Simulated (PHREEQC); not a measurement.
Part of a PHREEQC output (ion-association model, wateq4f.dat) (species under 1e-09 mol/kgw left out):

```
Initial solution 1.

-----------------------------Solution composition------------------------------

	Elements           Molality       Moles

	As(3)             8.200e-06   8.200e-06
	Na                1.721e-02   1.721e-02
	S(-2)             5.800e-03   5.800e-03

----------------------------Description of solution----------------------------

                                       pH  =  11.292      Charge balance
                                       pe  =   4.000
                        Activity of water  =   0.999
                 Ionic strength (mol/kgw)  =   1.797e-02
                       Mass of water (kg)  =   1.000e+00
                 Total alkalinity (eq/kg)  =   1.721e-02
                       Temperature (°C)  =  48.00
                  Electrical balance (eq)  =  -1.605e-17
 Percent error, 100*(Cat-|An|)/(Cat+|An|)  =  -0.00
                               Iterations  =  12
                                  Total H  = 1.110281e+02
                                  Total O  = 5.551688e+01

----------------------------Distribution of species----------------------------

                                               Log       Log       Log    mole V
   Species          Molality    Activity  Molality  Activity     Gamma  cm³/mol

   OH-             1.064e-02   9.231e-03    -1.973    -2.035    -0.062     (0)
   H2O             5.551e+01   9.994e-01     1.744    -0.000     0.000     18.22
As(3)         8.200e-06
   H2AsO3-         6.079e-06   5.294e-06    -5.216    -5.276    -0.060     (0)
   AsS(OH)(HS)-    2.094e-06   1.831e-06    -5.679    -5.737    -0.058     (0)
   H3AsO3          1.716e-08   1.723e-08    -7.766    -7.764     0.002     (0)
   HAsO3-2         9.036e-09   5.197e-09    -8.044    -8.284    -0.240     (0)
Na            1.721e-02
   Na+             1.721e-02   1.501e-02    -1.764    -1.823    -0.059     (0)
S(-2)         5.800e-03
   HS-             5.032e-03   4.365e-03    -2.298    -2.360    -0.062     (0)
   S-2             7.634e-04   4.459e-04    -3.117    -3.351    -0.233     (0)
   AsS(OH)(HS)-    2.094e-06   1.831e-06    -5.679    -5.737    -0.058     (0)
   H2S             1.119e-07   1.124e-07    -6.951    -6.949     0.002     (0)

------------------------------Saturation indices-------------------------------

  Phase               SI** log IAP   log K(321 K,   1 atm)

  Arsenolite      -14.52    -15.53   -1.00  As2O3
  As2S3(am)       -14.65    -56.48  -41.84  As2S3
  As_native       -42.55    -53.64  -11.09  As
  Claudetite      -14.54    -15.53   -0.98  As2O3
  H2(g)           -30.58    -33.83   -3.24  H2
  H2O(g)           -0.96     -0.00    0.96  H2O
  H2S(g)           -5.71     -6.95   -1.24  H2S
  O2(g)           -14.81    -17.84   -3.02  O2
  Orpiment        -13.48    -56.48  -43.00  As2S3
  Realgar         -18.38    -36.71  -18.32  AsS
  Sulfur           19.26      4.65  -14.61  S

**For a gas, SI = log10(fugacity). Fugacity = pressure * phi / 1 atm.
  For ideal gases, phi = 1.
```

Problem. What share of the As does its main species hold, and what mean charge does dissolved As carry?

Solution. H2AsO3- holds 74 % of the As; over all its species the charge per As is -1.00.

This is a speciation only: nothing precipitates in the calculation. Constants without temperature data keep their 25 °C values here. The database's pK near 12.9 for HS-/S-2 is now thought far too low, so its S-2 is overstated. The polysulfide entries of wateq4f.dat were taken out for this run. Rows of some solids may be left out of the saturation table. The pe isn't typed and stays at its default of 4, so the indices of metals, sulfur and redox gases mean little. Solids whose constants lack an enthalpy keep their 25 °C log K in the table.
